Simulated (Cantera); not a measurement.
A Cantera script and its output.

```python
import numpy as np
import cantera as ct

gas = ct.Solution("gri30.yaml")
gas.TPX = 648, 100000, {'C2H6': 1, 'O2': 2.33, 'N2': 8.77}
inlet = ct.Reservoir(gas, clone=True)
gas.equilibrate("HP")  # start burning
reactor = ct.IdealGasConstPressureReactor(gas, energy="on", clone=False)
exhaust = ct.Reservoir(gas, clone=True)
tau = [0.067, 0.035, 0.019, 0.01, 0.0053, 0.0028, 0.0015, 0.00079, 0.00042, 0.00022, 0.00012, 6.3e-05, 3.4e-05][0]
for a, b in ((inlet, reactor), (reactor, exhaust)):
    ct.MassFlowController(a, b, mdot=lambda t: reactor.mass / tau)
net = ct.ReactorNet([reactor])
show = ['C2H6', 'O2', 'H2O', 'O', 'H', 'C2H', 'N2O']

rows = []
print(f"{'tau/s':>10s}{'T/K':>9s}" + "".join(f"{s:>11s}" for s in show))
for tau in [0.067, 0.035, 0.019, 0.01, 0.0053, 0.0028, 0.0015, 0.00079, 0.00042, 0.00022, 0.00012, 6.3e-05, 3.4e-05]:
    net.initial_time = 0.0
    net.advance(30 * tau)
    before = gas.X
    net.advance(40 * tau)
    drift = np.max(np.abs(gas.X - before) / (gas.X + 1e-9))
    rows.append([gas.T, *gas[show].X, drift])
    print(f"{tau:10.3e}{gas.T:9.1f}" + "".join(f"{x:11.3e}" for x in gas[show].X))
```

It prints:

```
     tau/s      T/K       C2H6         O2        H2O          O          H        C2H        N2O
 6.700e-02   2191.6  5.557e-07  7.729e-05  1.484e-01  3.202e-05  3.146e-03  3.878e-08  1.537e-08
 3.500e-02   2185.9  9.889e-07  1.188e-04  1.481e-01  4.559e-05  3.754e-03  6.466e-08  2.079e-08
 1.900e-02   2179.7  1.695e-06  1.786e-04  1.477e-01  6.290e-05  4.408e-03  1.031e-07  2.779e-08
 1.000e-02   2172.6  2.995e-06  2.758e-04  1.472e-01  8.555e-05  5.128e-03  1.681e-07  3.816e-08
 5.300e-03   2165.1  5.316e-06  4.293e-04  1.469e-01  1.109e-04  5.804e-03  2.764e-07  5.313e-08
 2.800e-03   2157.2  9.626e-06  6.855e-04  1.465e-01  1.373e-04  6.372e-03  4.677e-07  7.506e-08
 1.500e-03   2148.6  1.758e-05  1.118e-03  1.463e-01  1.629e-04  6.764e-03  8.023e-07  1.037e-07
 7.900e-04   2137.0  3.355e-05  1.915e-03  1.462e-01  1.903e-04  6.975e-03  1.409e-06  1.329e-07
 4.200e-04   2118.9  6.580e-05  3.379e-03  1.461e-01  2.224e-04  6.976e-03  2.389e-06  1.393e-07
 2.200e-04   2084.8  1.411e-04  6.395e-03  1.455e-01  2.621e-04  6.649e-03  3.776e-06  1.026e-07
 1.200e-04   2007.9  3.667e-04  1.371e-02  1.427e-01  2.814e-04  5.429e-03  4.837e-06  4.336e-08
 6.300e-05    648.0  8.264e-02  1.926e-01 -2.209e-15  8.031e-27  3.287e-25 -8.106e-43 -1.065e-21
 3.400e-05    648.0  8.264e-02  1.926e-01 -9.130e-19  4.945e-27  3.222e-25  8.440e-47 -4.400e-25
```

Model: GRI-Mech 3.0 (53 species, 325 reactions), integrated in Cantera.
